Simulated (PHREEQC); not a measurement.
# Sulfide liquor

A solution holds 0.11 mol NaHS, 0.091 mol NaHCO3 and 0.0044 mol FeCl2 per kg of water, at 15 °C. Closed to the air; pH follows from the charge balance.

All values are PHREEQC results (ion-association model, wateq4f.dat), not measurements.

Question: Give the saturation index SI = log(IAP/K) of Siderite (FeCO3), Natron (Na2CO3:10H2O), before anything precipitates. Which could form?

Answer: Siderite -2.36; Natron -3.19. All of them are undersaturated. (pH 8.44.)
